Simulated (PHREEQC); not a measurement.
Ultrapure water in contact with air or piping

A made-up water analysis in mg/L, 34 °C, pH 6.4, pe -1.1: Na 0.00714; K 0.00302; Ca 0.0288; Mg 0.00112; Cl 0.015; S(6) as SO4 0.0446; Alkalinity as HCO3 0.0389; B 0.000174; Ba 0.000873; Mn(2) 0.00215.

Cl is adjusted to close the charge balance.
Valence states are taken as typed.

Equilibrium calculation in PHREEQC: ion-association model, wateq4f.dat.

Each row changes one thing in this solution. This is a speciation only: nothing precipitates in the calculation.

```
case                                               ionic strength (mol/kgw)  HCO3- (mol/kgw)  CO2 (mol/kgw)  CO3-2 (mol/kgw)  CaSO4 (mol/kgw)  H2BO3- (mol/kgw)  SI of Barite (BaSO4)  SI of Rhodochrosite (MnCO3)
-------------------------------------------------  ------------------------  ---------------  -------------  ---------------  ---------------  ----------------  --------------------  ---------------------------
as made                                                             3.68e-6          9.88e-7        8.07e-7         1.38e-10         7.09e-11          2.73e-11                 -4.69                        -6.12
all concentrations times 3 at the same typed pH                     1.03e-5          2.27e-6        1.85e-6         3.17e-10         6.31e-10          8.20e-11                 -3.75                        -5.28
temperature from 34 to 10 °C at the same typed pH                   3.68e-6          1.03e-6        1.19e-6         8.46e-11         5.64e-11          1.75e-11                 -4.29                        -6.41
pH from 6.4 to 6.9 at the same alkalinity                           3.41e-6          6.10e-7        1.58e-7         2.69e-10         7.09e-11          8.60e-11                 -4.69                        -5.83
pH from 6.4 to 7.4 at the same alkalinity                           3.32e-6          1.94e-7        1.58e-8         2.70e-10         7.10e-11          2.69e-10                 -4.69                        -5.82
```

Constants without temperature data keep their 25 °C values here.
